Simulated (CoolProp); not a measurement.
The fluid at 416.23 K and 6.21 MPa is throttled through a valve to 0.791 MPa with no heat exchange. The same conditions are run with several fluids, on thermodynamics alone (safety and materials aside).

Computed with CoolProp (reference Helmholtz-energy equation of state of each fluid (C3F8 (R218): Lemmon 2006; cyclopropane: Polt 1992; R1123: Akasaka 2020; R22: Kamei 1995; ethylene: Smukala 2000)). The equations of Platzer and Polt are older, rougher fits.

### Question
Rank C3F8 (R218), cyclopropane, R1123, R22, ethylene by temperature change (K), highest first.

### Answer
ethylene (-25.0), R1123 (-34.0), C3F8 (R218) (-35.0), R22 (-61.2), cyclopropane (-71.3)

```tsv
fluid	final density (kg/m³)
C3F8 (R218)	50.6
cyclopropane	12.6
R1123	21.2
R22	24.8
ethylene	6.95
```
